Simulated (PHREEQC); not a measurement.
A made-up water analysis in mmol/kgw, 25 °C, pH 2.97, pe 10.5: Na 1.06; K 4.52; Ca 4.51; Mg 2.72; Cl 2.87; S(6) 9.76; Br 0.0435; Ba 0.0028; Si 0.00282; Pb 0.14; Li 0.00364; Fe(3) 0.122.

Valence states are taken as typed.

Computed with PHREEQC (ion-association model, phreeqc.dat).

The ionic strength is 0.0296 mol/kgw and the specific conductance is 2310 µS/cm. The total alkalinity is -1.90 meq/kg and the charge-balance error is -0.2 %.

```json
[
 {"species": "SO4-2", "molality": "0.00695", "activity": "0.00369", "log γ": "-0.275"},
 {"species": "K+", "molality": "0.00441", "activity": "0.00373", "log γ": "-0.073"},
 {"species": "Ca+2", "molality": "0.00333", "activity": "0.00179", "log γ": "-0.269"},
 {"species": "Cl-", "molality": "0.00287", "activity": "0.00243", "log γ": "-0.072"},
 {"species": "Mg+2", "molality": "0.00185", "activity": "0.00101", "log γ": "-0.262"},
 {"species": "H+", "molality": "0.00122", "activity": "0.00107", "log γ": "-0.058"},
 {"species": "CaSO4", "molality": "0.00117", "activity": "0.00118", "log γ": "0.003"},
 {"species": "Na+", "molality": "0.00104", "activity": "0.000888", "log γ": "-0.069"},
 {"species": "MgSO4", "molality": "0.000870", "activity": "0.000876", "log γ": "0.003"},
 {"species": "HSO4-", "molality": "0.000452", "activity": "0.000385", "log γ": "-0.070"},
 {"species": "KSO4-", "molality": "0.000113", "activity": "9.67e-5", "log γ": "-0.067"},
 {"species": "FeSO4+", "molality": "8.45e-5", "activity": "7.21e-5", "log γ": "-0.068"}
]
```

This is a speciation only: nothing precipitates in the calculation. Saturation is exceeded, for instance for Barite, Anglesite; the values hold only as long as no solid forms.
